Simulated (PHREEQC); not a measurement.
0.095 g of hydrous ferric oxide (600 m²/g; 0.2 weak and 0.005 strong sites per Fe, Dzombak-Morel constants, diffuse double layer) in 1 kg of water with 0.3 mol/kgw of an inert sodium salt and 2.7e-05 mol/kgw BaCl2 and 2.2e-05 mol/kgw CuSO4, at 25 °C; the pH is set by adding NaOH or the inert anion's acid. Oxygen is held at 0.21 atm. No CO2 enters from the air. Precipitation was switched off in this run.

Base run: PHREEQC, ion-association model, wateq4f.dat. Each further column changes one thing. The table gives S sorbed (%).

```json
[
 {"pH": "3", "base": "55.3", "no electrostatic term (-no_edl)": "0.0", "background salt from 0.3 to 0.03 mol/kgw": "99.3", "oxide from 0.095 to 0.47 g/kgw": "89.7"},
 {"pH": "3.38", "base": "55.2", "no electrostatic term (-no_edl)": "0.0", "background salt from 0.3 to 0.03 mol/kgw": "99.3", "oxide from 0.095 to 0.47 g/kgw": "89.6"},
 {"pH": "3.75", "base": "54.2", "no electrostatic term (-no_edl)": "0.0", "background salt from 0.3 to 0.03 mol/kgw": "99.0", "oxide from 0.095 to 0.47 g/kgw": "89.2"},
 {"pH": "4.5", "base": "47.1", "no electrostatic term (-no_edl)": "0.0", "background salt from 0.3 to 0.03 mol/kgw": "96.9", "oxide from 0.095 to 0.47 g/kgw": "85.3"},
 {"pH": "4.88", "base": "39.4", "no electrostatic term (-no_edl)": "0.0", "background salt from 0.3 to 0.03 mol/kgw": "93.4", "oxide from 0.095 to 0.47 g/kgw": "80.0"},
 {"pH": "5.25", "base": "29.5", "no electrostatic term (-no_edl)": "0.0", "background salt from 0.3 to 0.03 mol/kgw": "85.8", "oxide from 0.095 to 0.47 g/kgw": "70.3"},
 {"pH": "5.62", "base": "19.3", "no electrostatic term (-no_edl)": "0.0", "background salt from 0.3 to 0.03 mol/kgw": "72.4", "oxide from 0.095 to 0.47 g/kgw": "55.1"},
 {"pH": "6.38", "base": "5.0", "no electrostatic term (-no_edl)": "0.0", "background salt from 0.3 to 0.03 mol/kgw": "31.8", "oxide from 0.095 to 0.47 g/kgw": "18.1"},
 {"pH": "6.75", "base": "2.1", "no electrostatic term (-no_edl)": "0.0", "background salt from 0.3 to 0.03 mol/kgw": "14.6", "oxide from 0.095 to 0.47 g/kgw": "7.6"},
 {"pH": "7.12", "base": "0.8", "no electrostatic term (-no_edl)": "0.0", "background salt from 0.3 to 0.03 mol/kgw": "4.9", "oxide from 0.095 to 0.47 g/kgw": "2.7"},
 {"pH": "7.5", "base": "0.2", "no electrostatic term (-no_edl)": "0.0", "background salt from 0.3 to 0.03 mol/kgw": "1.2", "oxide from 0.095 to 0.47 g/kgw": "0.8"},
 {"pH": "8.25", "base": "0.0", "no electrostatic term (-no_edl)": "0.0", "background salt from 0.3 to 0.03 mol/kgw": "0.1", "oxide from 0.095 to 0.47 g/kgw": "0.1"},
 {"pH": "8.62", "base": "0.0", "no electrostatic term (-no_edl)": "0.0", "background salt from 0.3 to 0.03 mol/kgw": "0.0", "oxide from 0.095 to 0.47 g/kgw": "0.0"},
 {"pH": "9", "base": "0.0", "no electrostatic term (-no_edl)": "0.0", "background salt from 0.3 to 0.03 mol/kgw": "0.0", "oxide from 0.095 to 0.47 g/kgw": "0.0"}
]
```

The database's constant for dissolved Cu(OH)2 is higher than later reviews accept. The oxide is taken as insoluble; below pH 4 it would dissolve. In at least one series the solution becomes supersaturated in solids that the run did not let form, among them Barite.
